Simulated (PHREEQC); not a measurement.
Part of a PHREEQC output (ion-association model, phreeqc.dat) (species under 1e-09 mol/kgw left out):

```
Initial solution 1.

-----------------------------Solution composition------------------------------

	Elements           Molality       Moles

	Cl                1.566e+00   1.566e+00
	Cu(2)             6.600e-01   6.600e-01
	K                 1.600e-02   1.600e-02

----------------------------Description of solution----------------------------

                                       pH  =   0.775      Charge balance
                                       pe  =   4.000
    Specific Conductance (µS/cm,  25°C)  = 112836
                        Density (g/cm³)  =   1.07723
                               Volume (L)  =   1.01958
                        Activity of water  =   0.963
                 Ionic strength (mol/kgw)  =   1.633e+00
                       Mass of water (kg)  =   1.000e+00
                 Total alkalinity (eq/kg)  =  -2.300e-01
                       Temperature (°C)  =  25.00
                  Electrical balance (eq)  =  -1.197e-10
 Percent error, 100*(Cat-|An|)/(Cat+|An|)  =  -0.00
                               Iterations  =   9
                                  Total H  = 1.112424e+02
                                  Total O  = 5.550622e+01

----------------------------Distribution of species----------------------------

                                               Log       Log       Log    mole V
   Species          Molality    Activity  Molality  Activity     Gamma  cm³/mol

   H+              2.300e-01   1.680e-01    -0.638    -0.775    -0.136      0.00
   H2O             5.551e+01   9.633e-01     1.744    -0.016     0.000     18.07
Cl            1.566e+00
   Cl-             1.250e+00   7.354e-01     0.097    -0.133    -0.230     19.18
   CuCl+           2.405e-01   1.373e-01    -0.619    -0.862    -0.243      3.27
   CuCl2           3.724e-02   5.424e-02    -1.429    -1.266     0.163     31.02
   CuCl3-          2.478e-04   1.415e-04    -3.606    -3.849    -0.243     (0)
   CuCl4-2         3.619e-06   5.216e-07    -5.441    -6.283    -0.841     (0)
Cu(2)         6.600e-01
   Cu+2            3.821e-01   6.938e-02    -0.418    -1.159    -0.741    -24.80
   CuCl+           2.405e-01   1.373e-01    -0.619    -0.862    -0.243      3.27
   CuCl2           3.724e-02   5.424e-02    -1.429    -1.266     0.163     31.02
   CuCl3-          2.478e-04   1.415e-04    -3.606    -3.849    -0.243     (0)
   CuCl4-2         3.619e-06   5.216e-07    -5.441    -6.283    -0.841     (0)
   CuOH+           6.966e-09   3.978e-09    -8.157    -8.400    -0.243     (0)
K             1.600e-02
   K+              1.600e-02   9.219e-03    -1.796    -2.035    -0.239     10.16

------------------------------Saturation indices-------------------------------

  Phase               SI** log IAP   log K(298 K,   1 atm)

  H2(g)            -9.60    -12.70   -3.10  H2
  H2O(g)           -1.52     -0.02    1.50  H2O
  O2(g)           -64.12    -67.01   -2.89  O2
  Sylvite          -3.07     -2.17    0.90  KCl

**For a gas, SI = log10(fugacity). Fugacity = pressure * phi / 1 atm.
  For ideal gases, phi = 1.
```

**Question.** What share of the Cu does its main species hold, and what mean charge does dissolved Cu carry?

**Answer.** Cu+2 holds 58 % of the Cu; over all its species the charge per Cu is 1.52.

This is a speciation only: nothing precipitates in the calculation. The ionic strength is past about 0.7 mol/kgw, beyond the range of this activity model, so the values are rough. Rows of some solids may be left out of the saturation table. The pe isn't typed and stays at its default of 4, so the indices of metals, sulfur and redox gases mean little. The printed conductance leaves out ions that have no diffusion coefficient in the database.
